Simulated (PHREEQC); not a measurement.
Alkaline etch or developer: speciation

A solution holds 0.0011 mol NaOH and 0.00023 mol H4SiO4 per kg of water, at 70 °C. Closed to the air; pH follows from the charge balance.

Model: ion-association model, wateq4f.dat, run in PHREEQC.

### Question
Give the saturation index SI = log(IAP/K) of Chalcedony (SiO2), SiO2(a) (SiO2), Quartz (SiO2), before anything precipitates. Which could form?

### Answer
Chalcedony -1.14; SiO2(a) -1.84; Quartz -0.83. All of them are undersaturated. (pH 9.76.)

Away from 25 °C the constants follow the database's enthalpies or fits; those with neither stay at their 25 °C values.

A positive SI says that a solid can form, not how fast.
